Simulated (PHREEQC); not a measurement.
Part of a PHREEQC output (ion-association model, phreeqc.dat) (species under 1e-09 mol/kgw left out):

```
Initial solution 1.

-----------------------------Solution composition------------------------------

	Elements           Molality       Moles

	F                 2.200e-04   2.200e-04
	N(-3)             1.100e-04   1.100e-04

----------------------------Description of solution----------------------------

                                       pH  =   4.067      Charge balance
                                       pe  =   4.000
    Specific Conductance (µS/cm,  20°C)  = 43
                        Density (g/cm³)  =   0.99821
                               Volume (L)  =   1.00180
                        Activity of water  =   1.000
                 Ionic strength (mol/kgw)  =   1.972e-04
                       Mass of water (kg)  =   1.000e+00
                 Total alkalinity (eq/kg)  =  -1.100e-04
                       Temperature (°C)  =  20.00
                  Electrical balance (eq)  =  -1.381e-20
 Percent error, 100*(Cat-|An|)/(Cat+|An|)  =  -0.00
                               Iterations  =   9
                                  Total H  = 1.110130e+02
                                  Total O  = 5.550622e+01

----------------------------Distribution of species----------------------------

                                               Log       Log       Log    mole V
   Species          Molality    Activity  Molality  Activity     Gamma  cm³/mol

   H+              8.715e-05   8.579e-05    -4.060    -4.067    -0.007      0.00
   H2O             5.551e+01   1.000e+00     1.744    -0.000     0.000     18.05
F             2.200e-04
   F-              1.971e-04   1.940e-04    -3.705    -3.712    -0.007     -1.40
   HF              2.283e-05   2.283e-05    -4.641    -4.641     0.000     12.26
   HF2-            1.656e-08   1.630e-08    -7.781    -7.788    -0.007     21.79
N(-3)         1.100e-04
   NH4+            1.100e-04   1.082e-04    -3.959    -3.966    -0.007     17.78

------------------------------Saturation indices-------------------------------

  Phase               SI** log IAP   log K(293 K,   1 atm)

  H2(g)           -16.17    -19.26   -3.09  H2
  H2O(g)           -1.63     -0.00    1.63  H2O
  NH3(g)          -11.20     -9.30    1.90  NH3
  O2(g)           -52.64    -55.50   -2.85  O2

**For a gas, SI = log10(fugacity). Fugacity = pressure * phi / 1 atm.
  For ideal gases, phi = 1.
```

What share of the F does its main species hold, and what mean charge does dissolved F carry?

F- holds 90 % of the F; over all its species the charge per F is -0.90.

Precipitation was switched off in this run. Rows of some solids may be left out of the saturation table. The pe isn't typed and stays at its default of 4, so the indices of metals, sulfur and redox gases mean little.
